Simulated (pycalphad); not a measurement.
CALPHAD calculation (pycalphad, COST 507 light-alloy database (1999)), 1 atm. The database dates from 1999; later assessments differ in places, in temperatures and in the compounds included. Diffusion is slow at the low end, where real alloys seldom reach equilibrium.

Q: How does the equilibrium phase assembly of Si-97.87Cu (wt.%) change on cooling from 2350 K to 550 K?

A: 
```
T (K)   phases above  phases below
------  ------------  ------------
1311.5        liquid  fcc + liquid
1261.5  fcc + liquid           fcc
```
Changes were sought between steps of 100 K, so a narrower field can be missed.
